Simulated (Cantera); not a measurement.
# Reactions in the system Cr-H-N

Cantera with NASA thermochemical tables; ideal gases at 1 bar, condensed phases pure. Values are per mole of reaction as written; species without (g) are pure solids or liquids, kept so even where they would boil at 1 bar.

2 Cr + 2 NH₃(g) → 2 CrN + 3 H₂(g)

```tsv
T (K)	ΔH° (kJ)	ΔS° (J/K)	ΔG° (kJ)	log10 K
300	-142.6	34.1	-152.8	26.61
1098	-112.0	91.2	-212.1	10.09
1248	-110.2	92.7	-225.9	9.46
1398	-109.5	93.2	-239.9	8.96
1548	-110.0	93.0	-253.8	8.57
1698	-111.4	92.0	-267.7	8.24
1848	-114.0	90.6	-281.4	7.95
```
